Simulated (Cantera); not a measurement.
**Premixed flame**

A freely propagating, adiabatic, planar premixed flame of 8.70 % C₂H₆, 23.4 % O₂, 67.9 % N₂, equivalence ratio 1.3, unburnt at 623 K and 10.0 bar; mixture-averaged transport, grid criteria slope 0.08 and curve 0.16, no radiation.

Cantera simulation using GRI-Mech 3.0 (53 species, 325 reactions); the numbers are that mechanism's predictions, not measurements. Burning velocities carry a grid error of a few per cent, more on coarse grids.

```json
[
 {"z (mm)": "-0.102", "T (K)": "623", "u (m/s)": "1.16", "x C₂H₆": "0.0867", "x O₂": "0.233", "x H₂O": "9.00e-5", "x CH₃": "<1e-8", "x NO": "<1e-8", "x CH₄": "2.42e-6"},
 {"z (mm)": "-0.0680", "T (K)": "626", "u (m/s)": "1.16", "x C₂H₆": "0.0863", "x O₂": "0.232", "x H₂O": "0.000697", "x CH₃": "<1e-8", "x NO": "<1e-8", "x CH₄": "2.17e-5"},
 {"z (mm)": "-0.0510", "T (K)": "638", "u (m/s)": "1.19", "x C₂H₆": "0.0856", "x O₂": "0.230", "x H₂O": "0.00299", "x CH₃": "<1e-8", "x NO": "5.67e-8", "x CH₄": "0.000107"},
 {"z (mm)": "-0.0340", "T (K)": "721", "u (m/s)": "1.37", "x C₂H₆": "0.0821", "x O₂": "0.219", "x H₂O": "0.0151", "x CH₃": "3.23e-7", "x NO": "5.15e-7", "x CH₄": "0.000646"},
 {"z (mm)": "-0.0170", "T (K)": "1190", "u (m/s)": "2.35", "x C₂H₆": "0.0549", "x O₂": "0.165", "x H₂O": "0.0681", "x CH₃": "0.000239", "x NO": "7.66e-6", "x CH₄": "0.00368"},
 {"z (mm)": "-0.00851", "T (K)": "1652", "u (m/s)": "3.37", "x C₂H₆": "0.0208", "x O₂": "0.110", "x H₂O": "0.115", "x CH₃": "0.00248", "x NO": "2.12e-5", "x CH₄": "0.00648"},
 {"z (mm)": "0", "T (K)": "2075", "u (m/s)": "4.34", "x C₂H₆": "0.00126", "x O₂": "0.0548", "x H₂O": "0.156", "x CH₃": "0.00349", "x NO": "4.32e-5", "x CH₄": "0.00498"},
 {"z (mm)": "0.00851", "T (K)": "2304", "u (m/s)": "4.85", "x C₂H₆": "8.56e-6", "x O₂": "0.0228", "x H₂O": "0.177", "x CH₃": "0.00122", "x NO": "7.78e-5", "x CH₄": "0.00132"},
 {"z (mm)": "0.0170", "T (K)": "2393", "u (m/s)": "5.02", "x C₂H₆": "1.02e-7", "x O₂": "0.00962", "x H₂O": "0.184", "x CH₃": "0.000286", "x NO": "0.000114", "x CH₄": "0.000234"},
 {"z (mm)": "0.0340", "T (K)": "2454", "u (m/s)": "5.12", "x C₂H₆": "<1e-8", "x O₂": "0.00280", "x H₂O": "0.186", "x CH₃": "1.14e-5", "x NO": "0.000157", "x CH₄": "7.97e-6"},
 {"z (mm)": "0.0680", "T (K)": "2504", "u (m/s)": "5.21", "x C₂H₆": "<1e-8", "x O₂": "0.00109", "x H₂O": "0.188", "x CH₃": "6.45e-8", "x NO": "0.000183", "x CH₄": "4.61e-8"},
 {"z (mm)": "0.136", "T (K)": "2542", "u (m/s)": "5.28", "x C₂H₆": "<1e-8", "x O₂": "0.000505", "x H₂O": "0.191", "x CH₃": "<1e-8", "x NO": "0.000198", "x CH₄": "<1e-8"},
 {"z (mm)": "0.272", "T (K)": "2565", "u (m/s)": "5.32", "x C₂H₆": "<1e-8", "x O₂": "0.000246", "x H₂O": "0.192", "x CH₃": "<1e-8", "x NO": "0.000210", "x CH₄": "<1e-8"}
]
```
x: mole fraction of selected species; z is measured from the peak of heat release.

```yaml
laminar_burning_velocity: 115 cm/s
thermal_thickness: 0.0340 mm
peak x(CH₃): 0.00394
peak x(CH₄): 0.00678
grid_points: 158
```
